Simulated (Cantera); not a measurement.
# Reactions in the system C-F-H

Source: NASA polynomial tables (part measured, part estimated), evaluated in Cantera. Values are per mole of reaction as written; species without (g) are pure solids or liquids, kept so even where they would boil at 1 bar. The tables' values for C₂F₄ are old estimates.

8 CH₃F(g) ⇌ 6 CH₄(g) + 2 F₂(g) + C₂F₄(g)

| T (K) | ΔH° (kJ) | ΔS° (J/K) | ΔG° (kJ) | log10 K |
|---|---|---|---|---|
| 1048 | 817.9 | 84.5 | 729.4 | -36.36 |
| 1098 | 819.0 | 85.4 | 725.2 | -34.50 |
| 1148 | 820.0 | 86.3 | 720.9 | -32.80 |
| 1198 | 821.1 | 87.3 | 716.5 | -31.24 |
| 1248 | 822.2 | 88.2 | 712.2 | -29.81 |
| 1298 | 823.4 | 89.1 | 707.7 | -28.48 |
| 1348 | 824.6 | 90.0 | 703.2 | -27.25 |
| 1398 | 825.9 | 90.9 | 698.7 | -26.11 |
| 1448 | 827.1 | 91.9 | 694.1 | -25.04 |

3 CF₄(g) + C₃H₈(g) ⇌ 4 CHF₃(g) + C₂H₄(g)

| T (K) | ΔH° (kJ) | ΔS° (J/K) | ΔG° (kJ) | log10 K |
|---|---|---|---|---|
| 1048 | 173.2 | 186.6 | -22.4 | 1.12 |
| 1098 | 172.6 | 186.0 | -31.7 | 1.51 |
| 1148 | 171.9 | 185.5 | -41.0 | 1.86 |
| 1198 | 171.3 | 184.9 | -50.2 | 2.19 |
| 1248 | 170.7 | 184.4 | -59.5 | 2.49 |
| 1298 | 170.1 | 183.9 | -68.7 | 2.76 |
| 1348 | 169.4 | 183.5 | -77.9 | 3.02 |
| 1398 | 168.8 | 183.0 | -87.0 | 3.25 |
| 1448 | 168.2 | 182.6 | -96.2 | 3.47 |

4 CH₃(g) ⇌ CH₄(g) + C₃H₈(g)

| T (K) | ΔH° (kJ) | ΔS° (J/K) | ΔG° (kJ) | log10 K |
|---|---|---|---|---|
| 1048 | -773.4 | -338.3 | -418.8 | 20.88 |
| 1098 | -772.7 | -337.7 | -401.9 | 19.12 |
| 1148 | -771.9 | -337.0 | -385.1 | 17.52 |
| 1198 | -771.1 | -336.2 | -368.2 | 16.06 |
| 1248 | -770.2 | -335.5 | -351.5 | 14.71 |
| 1298 | -769.2 | -334.8 | -334.7 | 13.47 |
| 1348 | -768.2 | -334.0 | -318.0 | 12.32 |
| 1398 | -767.2 | -333.2 | -301.3 | 11.26 |
| 1448 | -766.1 | -332.5 | -284.7 | 10.27 |
